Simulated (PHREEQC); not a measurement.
Synthetic water in mmol/kgw, 25 °C, pH 2.92, pe 9: Na 6.98; K 2.41; Ca 1.33; Mg 0.0811; Cl 4.72; S(6) 4.99; Zn 0.00164; Sr 0.317.

Valence states are taken as typed.

Computed with PHREEQC (ion-association model, phreeqc.dat).

### Question
The ionic strength comes out as 0.0190 mol/kgw. What activity coefficients do Na+, NaSO4-, Ca+2, SO4-2, KSO4- get?

### Answer
Na+ 0.87, NaSO4- 0.88, Ca+2 0.59, SO4-2 0.59, KSO4- 0.88.

This is a speciation only: nothing precipitates in the calculation. The solution is supersaturated, for example in Celestite, so a real one may precipitate; this is no full list. Species that the database lacks are ignored.
